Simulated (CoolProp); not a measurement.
CF3OCH3 (HFE-143m) along the isotherm 245 K: Z from the reference equation and from simpler models built on Tc = 377.9 K, pc = 3645 kPa, ω = 0.289; each cubic takes its own stable root.

Computed with CoolProp (reference Helmholtz-energy equation of state, Akasaka 2012).

| p (kPa) | phase | reference |
|---|---|---|
| 22.8 | gas | 0.9882 |
| 51.8 | gas | 0.9731 |
| 118 | liquid | 0.004640 |
| 268 | liquid | 0.01054 |
| 611 | liquid | 0.02400 |
| 1390 | liquid | 0.05451 |
| 3160 | liquid | 0.1235 |

Task: How far does each simpler model (van der Waals, Redlich-Kwong, Peng-Robinson) lie from the reference over these 7 states: mean and median of the absolute difference, and the worst?

Result: 
- van der Waals: mean 4271.3 %, median 79.8 %, worst +20872.0 % at 245 K and 118 kPa
- Redlich-Kwong: mean 2961.6 %, median 23.2 %, worst +20637.1 % at 245 K and 118 kPa
- Peng-Robinson: mean 3.7 %, median 4.9 %, worst +5.0 % at 245 K and 118 kPa

At some of these states van der Waals, Redlich-Kwong gives the other phase, because its saturation line lies elsewhere.
